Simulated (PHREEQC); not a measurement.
PHREEQC input (ion-association model, wateq4f.dat):

```
SOLUTION 1
  temp 20
  units mmol/kgw
  pH 7 charge
  Si 1.3
  F 7.8
  C(4) 1 CO2(g) -2
END
```

Output (species under 1e-08 mol/kgw left out):

```
Initial solution 1.

-----------------------------Solution composition------------------------------

	Elements           Molality       Moles

	C(4)              3.916e-04   3.916e-04  Equilibrium with CO2(g)
	F                 7.800e-03   7.800e-03
	Si                1.300e-03   1.300e-03

----------------------------Description of solution----------------------------

                                       pH  =   2.642      Charge balance
                                       pe  =   4.000
                        Activity of water  =   1.000
                 Ionic strength (mol/kgw)  =   3.323e-03
                       Mass of water (kg)  =   1.000e+00
                 Total alkalinity (eq/kg)  =  -7.800e-03
                       Total CO2 (mol/kg)  =   3.916e-04
                       Temperature (°C)  =  20.00
                  Electrical balance (eq)  =  -1.219e-12
 Percent error, 100*(Cat-|An|)/(Cat+|An|)  =  -0.00
                               Iterations  =   8
                                  Total H  = 1.110181e+02
                                  Total O  = 5.550856e+01

----------------------------Distribution of species----------------------------

                                               Log       Log       Log    mole V
   Species          Molality    Activity  Molality  Activity     Gamma  cm³/mol

   H+              2.413e-03   2.278e-03    -2.618    -2.642    -0.025      0.00
   H2O             5.551e+01   9.999e-01     1.744    -0.000     0.000     18.05
C(4)          3.916e-04
   CO2             3.916e-04   3.919e-04    -3.407    -3.407     0.000     (0)
   HCO3-           7.587e-08   7.139e-08    -7.120    -7.146    -0.026     (0)
F             7.800e-03
   HF              1.722e-03   1.723e-03    -2.764    -2.764     0.000     (0)
   SiF6-2          9.108e-04   7.126e-04    -3.041    -3.147    -0.107     (0)
   F-              5.872e-04   5.514e-04    -3.231    -3.259    -0.027     (0)
   H2F2            9.240e-06   9.248e-06    -5.034    -5.034     0.000     (0)
   HF2-            3.723e-06   3.496e-06    -5.429    -5.456    -0.027     (0)
Si            1.300e-03
   SiF6-2          9.108e-04   7.126e-04    -3.041    -3.147    -0.107     (0)
   H4SiO4          3.892e-04   3.895e-04    -3.410    -3.410     0.000     (0)

------------------------------Saturation indices-------------------------------

  Phase               SI** log IAP   log K(293 K,   1 atm)

  Chalcedony        0.20     -3.41   -3.61  SiO2
  CO2(g)           -2.00     -3.41   -1.41  CO2
  Cristobalite      0.25     -3.41   -3.66  SiO2
  H2(g)           -13.28    -16.41   -3.13  H2
  H2O(g)           -1.64     -0.00    1.64  H2O
  O2(g)           -58.34    -61.20   -2.85  O2
  Quartz            0.65     -3.41   -4.06  SiO2
  Silicagel        -0.34     -3.41   -3.07  SiO2
  SiO2(a)          -0.66     -3.41   -2.75  SiO2

**For a gas, SI = log10(fugacity). Fugacity = pressure * phi / 1 atm.
  For ideal gases, phi = 1.
```

No solid was allowed to form. The solution is supersaturated, for example in Quartz (slow to form), Chalcedony (slow to form), so a real one may precipitate; this is no full list. SiF6-2 is the database's only silicon fluoride. Rows of some solids may be left out of the saturation table. The pe isn't typed and stays at its default of 4, so the indices of metals, sulfur and redox gases mean little.
